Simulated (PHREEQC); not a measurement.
Ca(OH)2 is added in steps, without added water, to 1 kg of water holding 1.5 mmol/kgw H2SiF6, 0.052 mmol/kgw HBF4 and 120 mmol/kgw TMAH, at 25 °C. Oxygen is held at 0.21 atm. No CO2 enters from the air. Only these solids could form: Fluorite, Portlandite, SiO2(a).

Base run: PHREEQC, ion-association model, wateq4f.dat. Each further column changes one thing. The table gives Ca+2 (mol/kgw).

| Ca(OH)2 added (mol) | base | diluted 10-fold with water | H2SiF6 from 0.0015 to 0.00135 mol/kgw | TMAH from 0.12 to 0.024 mol/kgw | no solid may form |
|---|---|---|---|---|---|
| 0 | 0 | 0 | 0 | 0 | 0 |
| 0.036 | 0.00209 | 0.0126 | 0.00208 | 0.0103 | 0.0195 |
| 0.054 | 0.00209 | 0.0126 | 0.00208 | 0.0103 | 0.0280 |
| 0.09 | 0.00209 | 0.0126 | 0.00208 | 0.0103 | 0.0431 |
| 0.108 | 0.00209 | 0.0126 | 0.00208 | 0.0103 | 0.0499 |
| 0.144 | 0.00209 | 0.0126 | 0.00208 | 0.0103 | 0.0623 |
| 0.162 | 0.00209 | 0.0126 | 0.00208 | 0.0103 | 0.0680 |
| 0.198 | 0.00209 | 0.0126 | 0.00208 | 0.0103 | 0.0785 |
| 0.216 | 0.00209 | 0.0126 | 0.00208 | 0.0103 | 0.0834 |
| 0.252 | 0.00209 | 0.0126 | 0.00208 | 0.0103 | 0.0924 |
| 0.27 | 0.00209 | 0.0126 | 0.00208 | 0.0103 | 0.0966 |
| 0.306 | 0.00209 | 0.0126 | 0.00208 | 0.0103 | 0.104 |
| 0.324 | 0.00209 | 0.0126 | 0.00208 | 0.0103 | 0.108 |
| 0.36 | 0.00209 | 0.0126 | 0.00208 | 0.0103 | 0.115 |

(CH3)4N+ isn't in the database: it is added as a free cation with an ion size of 4 Å. SiF6-2 is the database's only silicon fluoride. Real BF4- forms and hydrolyses slowly; the run takes it at equilibrium. In at least one series the solution becomes supersaturated in solids that the run did not let form, among them Fluorite, Portlandite. The ionic strength passes 0.7 mol/kgw, the rough limit of the ion-association models, in part of: no solid may form.
